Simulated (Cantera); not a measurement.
# Adiabatic ignition

An adiabatic, constant-pressure homogeneous reactor starts with C2H4 : O2 : N2 = 1 : 4.05 : 15.2 (molar parts), at 1200 K and 750 Torr.

Computed with Cantera and GRI-Mech 3.0 (53 species, 325 reactions). GRI-Mech 3.0 was tuned for natural gas; its chemistry of ethylene as a main component is partial and can be far from experiment.

```csv
t (s),T (K),x C2H4,x O2,x CH2,x C2H,x NO2,x CO2,x C2H6
2.00e-6,1200,0.0494,0.200,<1e-12,<1e-12,<1e-12,<1e-12,<1e-12
8.53e-6,1200,0.0494,0.200,<1e-12,<1e-12,<1e-12,<1e-12,<1e-12
3.64e-5,1200,0.0494,0.200,<1e-12,<1e-12,<1e-12,<1e-12,<1e-12
0.000155,1200,0.0494,0.200,<1e-12,<1e-12,<1e-12,<1e-12,<1e-12
0.000663,2467,<1e-12,0.0592,<1e-12,<1e-12,1.06e-7,0.0691,<1e-12
0.00283,2584,<1e-12,0.0550,<1e-12,<1e-12,1.60e-6,0.0779,<1e-12
0.0121,2576,<1e-12,0.0517,<1e-12,<1e-12,4.38e-6,0.0782,<1e-12
0.0515,2573,<1e-12,0.0509,<1e-12,<1e-12,5.03e-6,0.0783,<1e-12
0.220,2573,<1e-12,0.0509,<1e-12,<1e-12,5.03e-6,0.0783,<1e-12
0.937,2573,<1e-12,0.0509,<1e-12,<1e-12,5.03e-6,0.0783,<1e-12
4.00,2573,<1e-12,0.0509,<1e-12,<1e-12,5.03e-6,0.0783,<1e-12
```
x: mole fraction; the columns are a selection and need not sum to one.

| Item | Value |
|---|---|
| time of steepest temperature rise | 0.384 ms |
| temperature at 4.00 s | 2573 K |
| equilibrium temperature | 2573 K |
| x(C2H4) at 4.00 s | <1e-12 (gas-phase equilibrium <1e-12) |
| x(O2) at 4.00 s | 0.0509 (gas-phase equilibrium 0.0509) |
| x(CH2) at 4.00 s | <1e-12 (gas-phase equilibrium <1e-12) |
